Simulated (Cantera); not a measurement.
What does this Cantera script print?

```python
import numpy as np
import cantera as ct

gas_names = """
    O3 CO K
""".split()
cond_names = """
    K(cr) K(L) K2CO3(s) K2CO3(L) C(gr)
""".split()


def load(file, names, dense=False):
    # The tables refer to 1 bar. Condensed volumes are neglected.
    table = {s.name: s for s in ct.Species.list_from_file(file)}
    out = []
    for n in names:
        d = dict(table[n].input_data)
        d["thermo"] = dict(d["thermo"], **{"reference-pressure": 1e5})
        if dense:
            d["equation-of-state"] = {"model": "constant-volume", "density": "1e6 g/cm^3"}
        out.append(ct.Species.from_dict(d))
    return out


species = {s.name: s for s in load("nasa_gas.yaml", gas_names) + load("nasa_condensed.yaml", cond_names)}
# Each term lists the table entries of one substance; the one whose range holds T is used.
reactions = {
    '6 K + 2 O3(g) + 3 CO(g) = 3 K2CO3':
        [(-6, ['K(cr)', 'K(L)']), (-2, ['O3']), (-3, ['CO']), (3, ['K2CO3(s)', 'K2CO3(L)'])],
    '2 C + K2CO3 = 3 CO(g) + 2 K(g)':
        [(-2, ['C(gr)']), (-1, ['K2CO3(s)', 'K2CO3(L)']), (3, ['CO']), (2, ['K'])],
}


def pick(names, T):
    return next(species[n] for n in names if species[n].thermo.min_temp <= T <= species[n].thermo.max_temp)


results = []
for label, terms in reactions.items():
    print(label)
    print("     T/K   dH/kJ  dS/(J/K)   dG/kJ   log10 K")
    for T in [300, 923, 1023, 1123, 1223, 1323]:
        used = [(nu, pick(names, T)) for nu, names in terms]
        dH = sum(nu * s.thermo.h(T) for nu, s in used) / 1e6
        dS = sum(nu * s.thermo.s(T) for nu, s in used) / 1e3
        dG = dH - T * dS / 1e3
        logK = -dG * 1e6 / (ct.gas_constant * T * np.log(10))
        results.append((label, T, dH, dS, dG, logK, [s.name for _, s in used]))
        print(f"{T:8g} {dH:8.1f} {dS:8.1f} {dG:8.1f} {logK:8.2f}")
```

Result:

```
6 K + 2 O3(g) + 3 CO(g) = 3 K2CO3
     T/K   dH/kJ  dS/(J/K)   dG/kJ   log10 K
     300  -3402.6   -992.4  -3104.8   540.59
     923  -3367.7   -963.1  -2478.8   140.28
    1023  -3351.2   -946.2  -2383.3   121.69
    1123  -3332.5   -928.7  -2289.5   106.49
    1223  -3228.7   -840.3  -2201.0    94.00
    1323  -3207.9   -823.9  -2117.8    83.61
2 C + K2CO3 = 3 CO(g) + 2 K(g)
     T/K   dH/kJ  dS/(J/K)   dG/kJ   log10 K
     300    996.6    746.6    772.6  -134.52
     923    965.7    699.2    320.3   -18.13
    1023    956.8    690.1    250.8   -12.81
    1123    947.1    681.0    182.3    -8.48
    1223    908.7    648.3    115.8    -4.94
    1323    897.6    639.6     51.4    -2.03
```

Cantera with NASA thermochemical tables; ideal gases at 1 bar, condensed phases pure. Condensed species are held in their standard states even where they would react or evaporate.
